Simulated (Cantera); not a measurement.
Input (Python, Cantera) and output of one run.

```python
import numpy as np
import cantera as ct

gas_names = """
    F FO FO2 F2 F2O H HF HNO HNO2 HNO3 HOF HO2 H2 H2F2 H2O H2O2 H3F3 H4F4 H5F5 H6F6 H7F7 N NF NF2 NF3 NH
    NH2 NH3 NH2OH NO NO2 NO3 N2 N2H2 N2H4 N2O O OH O2 O3 Si SiF SiF2 SiF3 SiF4 SiH SiHF3 SiH2 SiH2F2
    SiH3 SiH3F SiH4 SiN SiO SiO2 Si2 Si2N Si3
""".split()
cond_names = """
    H2O(s) H2O(L) Si(cr) Si(L) SiO2(Lqz) SiO2(hqz) SiO2(L) Si2N2O(s) Si3N4(a)
""".split()


def load(file, names, dense=False):
    # The tables refer to 1 bar. Condensed volumes are neglected.
    table = {s.name: s for s in ct.Species.list_from_file(file)}
    out = []
    for n in names:
        d = dict(table[n].input_data)
        d["thermo"] = dict(d["thermo"], **{"reference-pressure": 1e5})
        if dense:
            d["equation-of-state"] = {"model": "constant-volume", "density": "1e6 g/cm^3"}
        out.append(ct.Species.from_dict(d))
    return out


gas = ct.Solution(thermo="ideal-gas", species=load("nasa_gas.yaml", gas_names))
cond = {s.name: ct.Solution(thermo="fixed-stoichiometry", species=[s], name=s.name)
        for s in load("nasa_condensed.yaml", cond_names, dense=True)}
atoms = {
    'SiO2': {'Si': 1, 'O': 2},
    'HF': {'H': 1, 'F': 1},
    'NF3': {'N': 1, 'F': 3},
}
top_T = {'Si2N2O(s)': 2100, 'Si3N4(a)': 2400}  # K; cautious upper limits of use, not melting points


def equilibrate(T, P, feed):
    n = {}
    for name, mol in feed.items():
        for a, k in atoms[name].items():
            n[a] = n.get(a, 0.0) + k * mol
    gas.TPX = T, P, n
    mass = sum(n.values()) * gas.mean_molecular_weight
    gas.equilibrate("TP")
    valid = [c for c in cond.values() if c.min_temp <= T <= top_T.get(c.name, c.max_temp)]
    mix = ct.Mixture([(gas, mass / gas.mean_molecular_weight)] + [(c, 0.0) for c in valid])
    mix.T, mix.P = T, P
    mix.equilibrate("TP", solver="vcs", rtol=1e-11, max_steps=5000)
    return mix


results = []
P = 24  # Pa
for T in [750, 850, 950, 1050, 1150, 1250, 1350, 1450, 1550, 1650, 1750, 1850]:
    for m in [1.2, 1.5, 1.9, 2.3, 2.9, 3.6, 4.4, 5.5, 6.8, 8.5, 11]:
        feed = {'SiO2': 1, 'HF': m, 'NF3': 0.76}  # mol
        mix = equilibrate(T, P, feed)
        results.append((T, P, feed, dict(zip(mix.species_names, mix.species_moles))))

for T, P, feed, n in results:
    print(f"{T:7g} {feed['HF']:10.4g}  " + (" + ".join(c for c in cond_names if n.get(c, 0) > 1e-12) or "gas only"))
```

Result:

```
    750        1.2  SiO2(Lqz)
    750        1.5  SiO2(Lqz)
    750        1.9  SiO2(Lqz)
    750        2.3  SiO2(Lqz)
    750        2.9  SiO2(Lqz)
    750        3.6  SiO2(Lqz)
    750        4.4  gas only
    750        5.5  gas only
    750        6.8  gas only
    750        8.5  gas only
    750         11  gas only
    850        1.2  SiO2(hqz)
    850        1.5  SiO2(hqz)
    850        1.9  SiO2(hqz)
    850        2.3  SiO2(hqz)
    850        2.9  SiO2(hqz)
    850        3.6  SiO2(hqz)
    850        4.4  SiO2(hqz)
    850        5.5  SiO2(hqz)
    850        6.8  gas only
    850        8.5  gas only
    850         11  gas only
    950        1.2  SiO2(hqz)
    950        1.5  SiO2(hqz)
    950        1.9  SiO2(hqz)
    950        2.3  SiO2(hqz)
    950        2.9  SiO2(hqz)
    950        3.6  SiO2(hqz)
    950        4.4  SiO2(hqz)
    950        5.5  SiO2(hqz)
    950        6.8  SiO2(hqz)
    950        8.5  SiO2(hqz)
    950         11  gas only
   1050        1.2  SiO2(hqz)
   1050        1.5  SiO2(hqz)
   1050        1.9  SiO2(hqz)
   1050        2.3  SiO2(hqz)
   1050        2.9  SiO2(hqz)
   1050        3.6  SiO2(hqz)
   1050        4.4  SiO2(hqz)
   1050        5.5  SiO2(hqz)
   1050        6.8  SiO2(hqz)
   1050        8.5  SiO2(hqz)
   1050         11  SiO2(hqz)
   1150        1.2  SiO2(hqz)
   1150        1.5  SiO2(hqz)
   1150        1.9  SiO2(hqz)
   1150        2.3  SiO2(hqz)
   1150        2.9  SiO2(hqz)
   1150        3.6  SiO2(hqz)
   1150        4.4  SiO2(hqz)
   1150        5.5  SiO2(hqz)
   1150        6.8  SiO2(hqz)
   1150        8.5  SiO2(hqz)
   1150         11  SiO2(hqz)
   1250        1.2  SiO2(hqz)
   1250        1.5  SiO2(hqz)
   1250        1.9  SiO2(hqz)
   1250        2.3  SiO2(hqz)
   1250        2.9  SiO2(hqz)
   1250        3.6  SiO2(hqz)
   1250        4.4  SiO2(hqz)
   1250        5.5  SiO2(hqz)
   1250        6.8  SiO2(hqz)
   1250        8.5  SiO2(hqz)
   1250         11  SiO2(hqz)
   1350        1.2  SiO2(hqz)
   1350        1.5  SiO2(hqz)
   1350        1.9  SiO2(hqz)
   1350        2.3  SiO2(hqz)
   1350        2.9  SiO2(hqz)
   1350        3.6  SiO2(hqz)
   1350        4.4  SiO2(hqz)
   1350        5.5  SiO2(hqz)
   1350        6.8  SiO2(hqz)
   1350        8.5  SiO2(hqz)
   1350         11  SiO2(hqz)
   1450        1.2  SiO2(hqz)
   1450        1.5  SiO2(hqz)
   1450        1.9  SiO2(hqz)
   1450        2.3  SiO2(hqz)
   1450        2.9  SiO2(hqz)
   1450        3.6  SiO2(hqz)
   1450        4.4  SiO2(hqz)
   1450        5.5  SiO2(hqz)
   1450        6.8  SiO2(hqz)
   1450        8.5  SiO2(hqz)
   1450         11  SiO2(hqz)
   1550        1.2  SiO2(hqz)
   1550        1.5  SiO2(hqz)
   1550        1.9  SiO2(hqz)
   1550        2.3  SiO2(hqz)
   1550        2.9  SiO2(hqz)
   1550        3.6  SiO2(hqz)
   1550        4.4  SiO2(hqz)
   1550        5.5  SiO2(hqz)
   1550        6.8  SiO2(hqz)
   1550        8.5  SiO2(hqz)
   1550         11  SiO2(hqz)
   1650        1.2  SiO2(hqz)
   1650        1.5  SiO2(hqz)
   1650        1.9  SiO2(hqz)
   1650        2.3  SiO2(hqz)
   1650        2.9  SiO2(hqz)
   1650        3.6  SiO2(hqz)
   1650        4.4  SiO2(hqz)
   1650        5.5  SiO2(hqz)
   1650        6.8  SiO2(hqz)
   1650        8.5  SiO2(hqz)
   1650         11  SiO2(hqz)
   1750        1.2  SiO2(L)
   1750        1.5  SiO2(L)
   1750        1.9  SiO2(L)
   1750        2.3  SiO2(L)
   1750        2.9  SiO2(L)
   1750        3.6  SiO2(L)
   1750        4.4  SiO2(L)
   1750        5.5  SiO2(L)
   1750        6.8  SiO2(L)
   1750        8.5  SiO2(L)
   1750         11  SiO2(L)
   1850        1.2  SiO2(L)
   1850        1.5  SiO2(L)
   1850        1.9  SiO2(L)
   1850        2.3  SiO2(L)
   1850        2.9  SiO2(L)
   1850        3.6  SiO2(L)
   1850        4.4  SiO2(L)
   1850        5.5  SiO2(L)
   1850        6.8  SiO2(L)
   1850        8.5  SiO2(L)
   1850         11  SiO2(L)
```

These are equilibrium values from Cantera (NASA tables, ideal gas, pure condensed phases), not measurements of a reactor. The tables' values for SiF2, SiF3 are old estimates. The tables hold silica as quartz up to 1696 K and as liquid above; real silica turns to tridymite and cristobalite and melts near 1996 K.
